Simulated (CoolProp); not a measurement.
A single-stage vapour-compression cycle with the fluid: evaporating at 224.15 K (dew point), condensing at 283.15 K (bubble point), superheat 8 K, subcooling 0 K, compressor efficiency 0.9, no pressure losses. The same conditions are run with several fluids, on thermodynamics alone (safety and materials aside).

Model: reference Helmholtz-energy equation of state of each fluid (1-butene: Lemmon 2005; R22: Kamei 1995; propane: Lemmon 2009; C2F6 (R116): Lemmon 2006; hydrogen chloride: Thol 2018; R115: Lemmon 2016), in CoolProp.

| fluid | cooling COP | pressure ratio | discharge temperature (K) | refrigerating effect (kJ/kg) | volumetric capacity (kJ/m³) |
|---|---|---|---|---|---|
| 1-butene | 2.76 | 13.9 | [?] | 315 | 122 |
| R22 | [?] | 10.0 | 344.6 | 177 | 551 |
| propane | 2.65 | 8.60 | 314.5 | 304 | 527 |
| C2F6 (R116) | 1.50 | 6.19 | [?] | [?] | 1130 |
| hydrogen chloride | 2.34 | 6.09 | 401.7 | 297 | 3340 |
| R115 | 2.39 | 9.33 | 289.6 | [?] | 401 |

### Question
Complete the blanks.

### Answer

- 1-butene, discharge temperature (K): 316.1
- R22, cooling COP: 2.66
- C2F6 (R116), discharge temperature (K): 292.7
- C2F6 (R116), refrigerating effect (kJ/kg): 37.1
- R115, refrigerating effect (kJ/kg): 76.3
